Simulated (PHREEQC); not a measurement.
Part of a PHREEQC output (ion-association model, wateq4f.dat) (species under 1e-09 mol/kgw left out):

```
Initial solution 1.

-----------------------------Solution composition------------------------------

	Elements           Molality       Moles

	Cl                1.700e-02   1.700e-02
	Cs                3.000e-02   3.000e-02
	F                 3.930e-02   3.930e-02

----------------------------Description of solution----------------------------

                                       pH  =   2.869      Charge balance
                                       pe  =   4.000
                        Activity of water  =   0.999
                 Ionic strength (mol/kgw)  =   3.155e-02
                       Mass of water (kg)  =   1.000e+00
                 Total alkalinity (eq/kg)  =  -2.630e-02
                       Temperature (°C)  =  20.00
                  Electrical balance (eq)  =   2.110e-12
 Percent error, 100*(Cat-|An|)/(Cat+|An|)  =   0.00
                               Iterations  =   7
                                  Total H  = 1.110387e+02
                                  Total O  = 5.550622e+01

----------------------------Distribution of species----------------------------

                                               Log       Log       Log    mole V
   Species          Molality    Activity  Molality  Activity     Gamma  cm³/mol

   H+              1.550e-03   1.353e-03    -2.810    -2.869    -0.059      0.00
   H2O             5.551e+01   9.985e-01     1.744    -0.001     0.000     18.05
Cl            1.700e-02
   Cl-             1.700e-02   1.433e-02    -1.770    -1.844    -0.074     (0)
Cs            3.000e-02
   Cs+             3.000e-02   2.545e-02    -1.523    -1.594    -0.071     (0)
F             3.930e-02
   HF              2.095e-02   2.110e-02    -1.679    -1.676     0.003     (0)
   F-              1.350e-02   1.137e-02    -1.870    -1.944    -0.075     (0)
   H2F2            1.377e-03   1.387e-03    -2.861    -2.858     0.003     (0)
   HF2-            1.048e-03   8.828e-04    -2.980    -3.054    -0.075     (0)

------------------------------Saturation indices-------------------------------

  Phase               SI** log IAP   log K(293 K,   1 atm)

  H2(g)           -13.74    -16.87   -3.13  H2
  H2O(g)           -1.64     -0.00    1.64  H2O
  O2(g)           -57.44    -60.29   -2.85  O2

**For a gas, SI = log10(fugacity). Fugacity = pressure * phi / 1 atm.
  For ideal gases, phi = 1.
```

What share of the F does its main species hold, and what mean charge does dissolved F carry?

HF holds 53 % of the F; over all its species the charge per F is -0.37.

Precipitation was switched off in this run. wateq4f.dat counts part of the HF as a dimer, H2F2, which phreeqc.dat doesn't know; its constant is uncertain. Rows of some solids may be left out of the saturation table. The pe isn't typed and stays at its default of 4, so the indices of metals, sulfur and redox gases mean little.
